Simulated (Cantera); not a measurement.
# Silicon oxide and oxynitride deposition: TEOS + CO2

Feed: 1 mol TEOS, a varied amount of CO2, at 100 Torr.

Method: chemical equilibrium by Gibbs-energy minimisation in Cantera with the NASA 1993 tables (ideal gas, pure condensed phases). Candidate condensed phases: C, C6H6, C7H8, C8H18, H2O, Si, SiC, SiO2; 123 gas species. The feed counts by its element totals alone. The tables hold silica as quartz up to 1696 K and as liquid above; real silica turns to tridymite and cristobalite and melts near 1996 K. The numbers say what is thermodynamically allowed, not how fast it happens.

Stable condensed phases:

```
T in K \ n(CO2) in mol
         0.37 0.76  1.5  3.1  6.4   13   26
   1273     A    A    A    A    B    B    B
   1223     A    A    A    A    B    B    B
   1173     A    A    A    A    B    B    B
   1123     A    A    A    A    B    B    B
   1073     A    A    A    A    B    B    B
   1023     A    A    A    A    A    B    B
    973     A    A    A    A    A    B    B
    923     A    A    A    A    A    B    B
    873     A    A    A    A    A    A    B
    823     A    A    A    A    A    A    A
```

A: C + SiO2; B: SiO2.
